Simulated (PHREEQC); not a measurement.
**Cooling-tower water**

Synthetic water in mg/L, 25 °C, pH 7.34, pe -0.3:

```tsv
constituent	mg/L
Na	158
K	0.152
Ca	184
Mg	82.9
Cl	304
S(6) as SO4	389
Alkalinity as HCO3	389
Ba	2.75
Zn	37.8
Mn(2)	37.2
Fe(2)	3.91
```

Na is adjusted to close the charge balance.
Valence states are taken as typed.

Equilibrium calculation in PHREEQC: ion-association model, wateq4f.dat.

No solid was allowed to form.

### Question
Estimate the ionic strength.

### Answer
ionic strength 0.0297 mol/kgw.

### Question
In which forms is S present?

### Answer
SO4-2 68 %, CaSO4 15 %, MgSO4 13 %, MnSO4 1.5 %, ZnSO4 1.2 %, NaSO4- 0.8 % of the S.

The solution is supersaturated, for example in Rhodochrosite, Barite, so a real one may precipitate; this is no full list. Complexes and solids missing from the database can't appear. The database's zinc carbonate complexes are estimates, stronger than later reviews accept.
